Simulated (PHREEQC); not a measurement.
Predominance of As at 25 °C: total As 4e-06 mol/kgw, Br 0.0045, in an inert sodium salt; pH is set by adding NaOH or an inert acid, and the ionic strength runs from 0.024 to 0.16 mol/kgw over the map. No CO2 enters from the air. The second axis is pe, inside the stability field of water, with full redox equilibrium. The run lets Arsenolite, As_native precipitate or redissolve, and no other solid.  Each point names the form that holds most of the As.

Equilibrium calculation in PHREEQC: ion-association model, wateq4f.dat.

Task: At pe = 6, how does the predominant form change with pH (grid from 1 to 13, step 1)?

Result: H3AsO3 (aq) at pH 1 to 3; H2AsO4- at pH 4 to 6; HAsO4-2 at pH 7 to 11; AsO4-3 at pH 12 to 13.

Task: At pe = 2, how does the predominant form change with pH (grid from 1 to 13, step 1)?

Result: H3AsO3 (aq) at pH 1 to 5; H2AsO4- at pH 6; HAsO4-2 at pH 7 to 11; AsO4-3 at pH 12 to 13.

Phases and species missing from the database can't appear, and slow reactions may keep a real system off this map.  Bromine and chlorine redox is not in the database.
